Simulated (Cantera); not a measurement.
A perfectly stirred reactor is fed with C2H4 : O2 : N2 = 0.02 : 0.013 : 1 (molar parts), at 3750 Torr; it is held at 950 K, and followed from long to short residence time.

Detailed kinetics in Cantera: GRI-Mech 3.0 (53 species, 325 reactions). GRI-Mech 3.0 was tuned for natural gas; its chemistry of ethylene as a main component is partial and can be far from experiment. GRI-Mech 3.0 stops at C3 and has no aromatics, soot or wall deposition, so with more carbon than oxygen in the feed, carbon stays in small species such as C2H2 where larger ones or solid carbon would form.

**Question.** What does this change do: pressure from 3750 Torr to 698 Torr?

**Answer.** 
```tsv
quantity	before	after
x(C2H4) at τ = 0.450 s	0.0105	0.0110
x(O2) at τ = 0.450 s	0.000399	0.00118
x(NO) at τ = 0.450 s	<1e-12	3.13e-12
x(C2H2) at τ = 0.450 s	0.000122	0.000143
x(C2H6) at τ = 0.450 s	0.000430	0.000257
x(C2H4) at τ = 14.0 ms	0.0141	0.0184
x(O2) at τ = 14.0 ms	0.00391	0.0112
x(NO) at τ = 14.0 ms	<1e-12	<1e-12
x(C2H2) at τ = 14.0 ms	6.86e-5	1.59e-5
x(C2H6) at τ = 14.0 ms	7.16e-5	3.64e-6
```
